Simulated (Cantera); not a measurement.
Charge: 1 mol Si, 0.089 mol CO₂, a varied amount of N₂, held at 0.0165 Torr.

Equilibrium computed with Cantera from the NASA thermochemical tables; the gas is ideal and each condensed phase is pure. Candidate condensed phases: C, Si, SiC, SiO₂, Si₂N₂O, Si₃N₄; 34 gas species. N₂ is the only nitrogen source here; it is nearly inert below about 1500 K, so the nitride shown seldom forms there in practice. Mutual solubility and eutectic melting of coexisting phases are not modelled. Rates play no part.

Stable condensed phases, one row left out:

```
T in °C \ n(N₂) in mol
         13 18 23 28 32 37 42 47 52 57 62 66 71
   1925   A  A  A  A  A  A  A  A  A  A  A  A  A
   1825   A  A  A  A  A  A  A  A  A  A  A  A  A
   1725   A  A  A  A  A  A  A  A  A  A  A  A  A
   1625   A  A  A  A  A  A  A  A  A  A  A  A  A
   1525   B  A  A  A  A  A  A  A  A  A  A  A  A
   1425   C  C  C  B  B  B  B  B  B  B  B  B  B
   1225   C  C  C  C  C  C  C  C  C  C  C  C  C
   1125   D  D  D  D  D  D  D  D  D  D  D  D  D
   1025   D  D  D  D  D  D  D  D  D  D  D  D  D
    925   D  D  D  D  D  D  D  D  D  D  D  D  D
    825   D  D  D  D  D  D  D  D  D  D  D  D  D
```

A: gas only; B: SiC; C: Si + SiC; D: SiC + Si₂N₂O + Si₃N₄.

Question: Give the row for 1325 °C.

Answer: 13: Si + SiC; 18: Si + SiC; 23: Si + SiC; 28: Si + SiC; 32: Si + SiC; 37: Si + SiC; 42: Si + SiC; 47: Si + SiC; 52: Si + SiC; 57: Si + SiC; 62: Si + SiC; 66: Si + SiC; 71: Si + SiC.
